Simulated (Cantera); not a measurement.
Feed: 1 mol SF6, 0.1 mol H2O, 0.47 mol H2, held at 2252 °C and 0.133 bar.

Cantera equilibrium calculation (NASA polynomials, part measured and part estimated; ideal gas, pure solids and liquids). Candidate condensed phases: H2O, H2SO4, S; 43 gas species. The tables' values for S2F2 (SSF2), SF3, SOF2, FS2F (FSSF) are old estimates; treat these amounts as uncertain. Equilibrium is a limit: real reactors are often held back by kinetics, nucleation or transport.

Base state: F 0.672, HF 0.187, SF2 0.0414, SF 0.0393, S2 0.0231, S 0.0202, SO 0.0122, SO2 0.00182 (mole fractions); condensed: gas only.

### Question
What changes in the equilibrium state with this change: temperature from 2252 °C to 1927 °C?

### Answer
| species | before | after |
|---|---|---|
| F | 0.672 | 0.578 |
| HF | 0.187 | 0.226 |
| SF2 | 0.0414 | 0.153 |
| S2 | 0.0231 | 0.000325 |
| S | 0.0202 | 0.000517 |
| SF3 | 0.000541 | 0.0123 |
| SOF2 | 0.000455 | 0.0102 |
| SO | 0.0122 | 0.00249 |
| SF | 0.0393 | 0.0105 |
| SF4 | 1.13e-5 | 0.00235 |
| SO2F2 | 1.02e-7 | 1.12e-5 |
| S2O | 6.59e-5 | 3.90e-6 |
| O | 0.000118 | 2.22e-5 |
The tables' values for SF3, SOF2, S2F2 (SSF2), FS2F (FSSF) are old estimates; treat these amounts as uncertain.
